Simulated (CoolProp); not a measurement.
The fluid at 298.15 K and 0.00888 MPa flows at 17 m/s in a round tube of 100 mm bore and 1.5 µm roughness, fully developed (64/Re and Nu = 3.66 if laminar; Colebrook and Gnielinski if turbulent). The same conditions are run with several fluids, on thermodynamics alone (safety and materials aside).

Computed with CoolProp (reference Helmholtz-energy equation of state of each fluid (benzene: Thol 2012; CF4 (R14): Platzer 1990; R227EA: Lemmon 2016; R1234yf: Lemmon 2022)). The equations of Platzer and Polt are older, rougher fits.

Rank benzene, CF4 (R14), R227EA, R1234yf by Reynolds number, highest first.

R227EA (89400), benzene (63200), R1234yf (56200), CF4 (R14) (31200)

```json
[
 {"fluid": "benzene", "Darcy friction factor": "0.0199", "pressure drop (Pa/m)": "8.09", "heat-transfer coefficient (W/(m² K))": "13.8", "mass flow (kg/h)": "135"},
 {"fluid": "CF4 (R14)", "Darcy friction factor": "0.0233", "pressure drop (Pa/m)": "10.6", "heat-transfer coefficient (W/(m² K))": "12.0", "mass flow (kg/h)": "152"},
 {"fluid": "R227EA", "Darcy friction factor": "0.0185", "pressure drop (Pa/m)": "16.3", "heat-transfer coefficient (W/(m² K))": "21.8", "mass flow (kg/h)": "293"},
 {"fluid": "R1234yf", "Darcy friction factor": "0.0204", "pressure drop (Pa/m)": "12.1", "heat-transfer coefficient (W/(m² K))": "17.1", "mass flow (kg/h)": "197"}
]
```

Transport values come from each fluid's own correlations; those of CF4 (R14), R227EA, R1234yf are estimates that may be off by 10 % or more.
